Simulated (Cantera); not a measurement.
A freely propagating, adiabatic, planar premixed flame of C2H4 : O2 : N2 = 1 : 2.5 : 10.5 (molar parts), equivalence ratio 1.2, unburnt at 425 K and 770000 Pa; mixture-averaged transport, grid criteria slope 0.08 and curve 0.16, no radiation.

Cantera simulation using GRI-Mech 3.0 (53 species, 325 reactions); the numbers are that mechanism's predictions, not measurements. GRI-Mech 3.0 was tuned for natural gas; its chemistry of ethylene as a main component is partial and can be far from experiment. Burning velocities carry a grid error of a few per cent, more on coarse grids.

x: mole fraction of selected species; z is measured from the peak of heat release.

```json
[
 {"z (mm)": "-0.126", "T (K)": "425", "u (m/s)": "0.858", "x C2H4": "0.0714", "x O2": "0.178", "x HO2": "1.60e-7", "x H2": "0.000656", "x HCO": "<1e-8", "x HCN": "<1e-8"},
 {"z (mm)": "-0.0843", "T (K)": "426", "u (m/s)": "0.861", "x C2H4": "0.0713", "x O2": "0.178", "x HO2": "1.56e-6", "x H2": "0.00195", "x HCO": "<1e-8", "x HCN": "<1e-8"},
 {"z (mm)": "-0.0632", "T (K)": "430", "u (m/s)": "0.870", "x C2H4": "0.0711", "x O2": "0.178", "x HO2": "(withheld)", "x H2": "(withheld)", "x HCO": "<1e-8", "x HCN": "<1e-8"},
 {"z (mm)": "-0.0421", "T (K)": "463", "u (m/s)": "0.941", "x C2H4": "0.0702", "x O2": "0.175", "x HO2": "5.24e-5", "x H2": "0.00696", "x HCO": "<1e-8", "x HCN": "4.10e-8"},
 {"z (mm)": "-0.0211", "T (K)": "789", "u (m/s)": "1.63", "x C2H4": "0.0586", "x O2": "0.148", "x HO2": "0.000757", "x H2": "0.0137", "x HCO": "8.73e-7", "x HCN": "8.06e-7"},
 {"z (mm)": "-0.0105", "T (K)": "1226", "u (m/s)": "2.58", "x C2H4": "0.0370", "x O2": "0.108", "x HO2": "0.00106", "x H2": "0.0177", "x HCO": "2.94e-5", "x HCN": "2.53e-6"},
 {"z (mm)": "0", "T (K)": "1660", "u (m/s)": "3.54", "x C2H4": "0.0127", "x O2": "0.0647", "x HO2": "0.000453", "x H2": "0.0205", "x HCO": "7.92e-5", "x HCN": "6.07e-6"},
 {"z (mm)": "0.0105", "T (K)": "1929", "u (m/s)": "4.14", "x C2H4": "0.00189", "x O2": "0.0348", "x HO2": "9.72e-5", "x H2": "0.0198", "x HCO": "4.52e-5", "x HCN": "1.09e-5"},
 {"z (mm)": "0.0211", "T (K)": "2054", "u (m/s)": "4.40", "x C2H4": "0.000126", "x O2": "0.0189", "x HO2": "3.09e-5", "x H2": "0.0176", "x HCO": "1.56e-5", "x HCN": "1.13e-5"},
 {"z (mm)": "0.0421", "T (K)": "2145", "u (m/s)": "4.56", "x C2H4": "1.74e-7", "x O2": "0.00804", "x HO2": "1.11e-5", "x H2": "0.0161", "x HCO": "1.01e-6", "x HCN": "4.32e-6"},
 {"z (mm)": "0.0843", "T (K)": "2222", "u (m/s)": "4.69", "x C2H4": "<1e-8", "x O2": "(withheld)", "x HO2": "(withheld)", "x H2": "0.0164", "x HCO": "(withheld)", "x HCN": "(withheld)"},
 {"z (mm)": "0.169", "T (K)": "2284", "u (m/s)": "4.80", "x C2H4": "<1e-8", "x O2": "0.00181", "x HO2": "2.19e-6", "x H2": "0.0160", "x HCO": "2.60e-7", "x HCN": "3.89e-8"},
 {"z (mm)": "0.337", "T (K)": "2324", "u (m/s)": "4.88", "x C2H4": "<1e-8", "x O2": "0.000726", "x HO2": "7.40e-7", "x H2": "0.0155", "x HCO": "1.44e-7", "x HCN": "<1e-8"}
]
```

**Question.** What belongs in the gaps?

**Answer.** 
- -0.0632, x HO2: 5.77e-6
- -0.0632, x H2: 0.00345
- 0.0843, x O2: 0.00378
- 0.0843, x HO2: 5.08e-6
- 0.0843, x HCO: 4.49e-7
- 0.0843, x HCN: 5.72e-7
